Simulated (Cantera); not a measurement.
# Reactions in the system H-I-Pb

Standard-state values (1 bar) from the NASA 1993 polynomials, evaluated with Cantera. Values are per mole of reaction as written; species without (g) are pure solids or liquids, kept so even where they would boil at 1 bar.

2 HI(g) + Pb ⇌ 2 H(g) + PbI2(g)

| T (K) | ΔH° (kJ) | ΔS° (J/K) | ΔG° (kJ) | log10 K | condensed phases |
|---|---|---|---|---|---|
| 398 | 381.5 | 115.0 | 335.7 | -44.06 | Pb(s) |
| 423 | 381.8 | 115.8 | 332.8 | -41.10 | Pb(s) |
| 448 | 382.1 | 116.5 | 329.9 | -38.47 | Pb(s) |
| 473 | 382.4 | 117.1 | 327.0 | -36.11 | Pb(s) |
| 498 | 382.7 | 117.7 | 324.1 | -33.99 | Pb(s) |
| 523 | 383.0 | 118.3 | 321.1 | -32.07 | Pb(s) |
| 548 | 383.2 | 118.8 | 318.1 | -30.32 | Pb(s) |
| 573 | 383.5 | 119.2 | 315.2 | -28.73 | Pb(s) |
| 598 | 383.7 | 119.6 | 312.2 | -27.27 | Pb(s) |
| 623 | 379.1 | 111.9 | 309.4 | -25.94 | Pb(l) |
| 648 | 379.3 | 112.2 | 306.6 | -24.71 | Pb(l) |

I2(g) + Pb(g) ⇌ PbI2

```
T (K)  ΔH° (kJ)  ΔS° (J/K)  ΔG° (kJ)  log10 K
-----  --------  ---------  --------  -------
398      -431.0     -255.3    -329.4    43.23
423      -430.5     -254.1    -323.0    39.88
448      -429.9     -252.9    -316.7    36.92
473      -429.4     -251.7    -310.3    34.27
498      -428.9     -250.6    -304.1    31.89
523      -428.3     -249.5    -297.8    29.74
548      -427.7     -248.4    -291.6    27.79
573      -427.1     -247.3    -285.4    26.02
598      -426.5     -246.3    -279.2    24.39
623      -425.9     -245.2    -273.1    22.90
648      -425.2     -244.2    -267.0    21.52
```
